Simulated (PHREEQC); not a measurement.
Predominance of As at 25 °C: total As 1e-07 mol/kgw, in an inert sodium salt; pH is set by adding NaOH or an inert acid, and the ionic strength runs from 0.0010 to 0.14 mol/kgw over the map. No CO2 enters from the air. The second axis is pe, inside the stability field of water, with full redox equilibrium. Only these solids could form: Arsenolite, As_native.  Each point names the form that holds most of the As.

Equilibrium calculation in PHREEQC: ion-association model, wateq4f.dat.

### Question
Which form predominates at each of these points? (1) pH 4, pe 2 (Eh 0.12 V); (2) pH 1, pe 14 (Eh 0.83 V); (3) pH 1, pe 15.5 (Eh 0.92 V); (4) pH 13, pe 2 (Eh 0.12 V); (5) pH 9, pe 8 (Eh 0.47 V).

### Answer
(1) H3AsO3 (aq); (2) H3AsO4 (aq); (3) H3AsO4 (aq); (4) AsO4-3; (5) HAsO4-2.

Phases and species missing from the database can't appear, and slow reactions may keep a real system off this map.
